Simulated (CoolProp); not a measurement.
A single-stage vapour-compression cycle with the fluid: evaporating at 271.15 K (dew point), condensing at 319.15 K (bubble point), superheat 0 K, subcooling 0 K, compressor efficiency 0.9, no pressure losses. The same conditions are run with several fluids, on thermodynamics alone (safety and materials aside).

Model: reference Helmholtz-energy equation of state of each fluid (R1234yf: Lemmon 2022; n-perfluorobutane: Gao 2022; R115: Lemmon 2016; CH2F2 (R32): Tillner-Roth 1997; CF3OCH3 (HFE-143m): Akasaka 2012; R11: Jacobsen 1992), in CoolProp.

**Question.** Rank R1234yf, n-perfluorobutane, R115, CH2F2 (R32), CF3OCH3 (HFE-143m), R11 by cooling COP, highest first.

**Answer.** R11 (4.39), CF3OCH3 (HFE-143m) (3.83), CH2F2 (R32) (3.76), R1234yf (3.59), R115 (3.18), n-perfluorobutane (2.95)

```
fluid               pressure ratio  discharge temperature (K)  refrigerating effect (kJ/kg)  volumetric capacity (kJ/m³)
------------------  --------------  -------------------------  ----------------------------  ---------------------------
R1234yf                       4.01                      319.1                          98.2                         1620
n-perfluorobutane             4.91                      319.2                          42.7                          480
R115                          3.65                      319.1                          56.5                         1810
CH2F2 (R32)                   3.75                      360.4                           226                         4690
CF3OCH3 (HFE-143m)            4.26                      323.0                           129                         1500
R11                           5.69                      333.6                           148                          339
```

The compression ends wet for: R1234yf; n-perfluorobutane; R115.
